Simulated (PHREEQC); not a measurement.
Na2HPO4 is added in steps, without added water, to 1 kg of water holding 0.013 mol HF and 0.017 mol (CH3)4NF, at 25 °C. Oxygen is held at 0.21 atm. CO2 is held at log p = -1 (atm). The run lets Nahcolite, Natron precipitate or redissolve, and no other solid.

Base run: PHREEQC, ion-association model, wateq4f.dat. Each further column changes one thing. The table gives HCO3- (mol/kgw).

```tsv
Na2HPO4 added (mol)	base	all activity coefficients set to 1	Debye-Hückel limiting law	Davies equation for every ion	database phreeqc.dat
0	3.40e-6	3.39e-6	3.46e-6	3.44e-6	3.23e-6
0.005625	7.98e-6	8.02e-6	8.16e-6	8.09e-6	___
0.01125	4.03e-5	4.09e-5	4.14e-5	4.10e-5	4.00e-5
0.01688	0.00200	___	0.00188	0.00200	0.00200
0.0225	0.00440	0.00517	0.00407	0.00440	0.00439
0.02813	0.00643	0.00764	0.00586	0.00644	0.00642
0.03375	0.00819	___	0.00737	0.00822	0.00819
0.03938	0.00977	0.0118	0.00865	0.00982	0.00976
0.045	0.0112	0.0136	0.00977	0.0113	0.0112
```

### Question
Complete the blanks.

### Answer

- 0.005625, database phreeqc.dat: 7.74e-6
- 0.01688, all activity coefficients set to 1: 0.00231
- 0.03375, all activity coefficients set to 1: 0.00983

(CH3)4N+ isn't in the database: it is added as a free cation with an ion size of 4 Å. H3PO4, which wateq4f.dat lacks, is added to it with the constant of phreeqc.dat. phreeqc.dat and wateq4f.dat share most of their constants, so their agreement is no independent check.
